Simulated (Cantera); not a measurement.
An adiabatic, constant-volume homogeneous reactor starts with C2H4 : O2 : N2 = 1 : 4.76 : 27.6 (molar parts), equivalence ratio 0.63, at 1500 K and 2.70 bar. Integrator tolerance rtol = 1e-08.

Cantera simulation using GRI-Mech 3.0 (53 species, 325 reactions); the numbers are that mechanism's predictions, not measurements. GRI-Mech 3.0 was tuned for natural gas; its chemistry of ethylene as a main component is partial and can be far from experiment.

```tsv
quantity	before	after
time of steepest temperature rise	20.1 µs	38.0 µs
temperature at 3.00 s	2629 K	2601 K
equilibrium temperature	2629 K	2601 K
x(C2H4) at 3.00 s	<1e-12 (gas-phase equilibrium <1e-12)	<1e-12 (gas-phase equilibrium <1e-12)
x(O2) at 3.00 s	0.0470 (gas-phase equilibrium 0.0470)	0.0476 (gas-phase equilibrium 0.0476)
x(CH2CO) at 3.00 s	<1e-12 (gas-phase equilibrium <1e-12)	<1e-12 (gas-phase equilibrium <1e-12)
x(C2H2) at 3.00 s	<1e-12 (gas-phase equilibrium <1e-12)	<1e-12 (gas-phase equilibrium <1e-12)
x(OH) at 3.00 s	0.00729 (gas-phase equilibrium 0.00729)	0.00805 (gas-phase equilibrium 0.00805)
x(CO2) at 3.00 s	0.0517 (gas-phase equilibrium 0.0517)	0.0500 (gas-phase equilibrium 0.0500)
```

Question: Name the change that produced these shifts.
(A) constant pressure in place of constant volume
(B) initial temperature 1500 to 1200 K
(C) C2H4 1 to 0.4 parts
(D) pressure from 2.70 bar to 1.30 bar

Answer: D, pressure from 2.70 bar to 1.30 bar
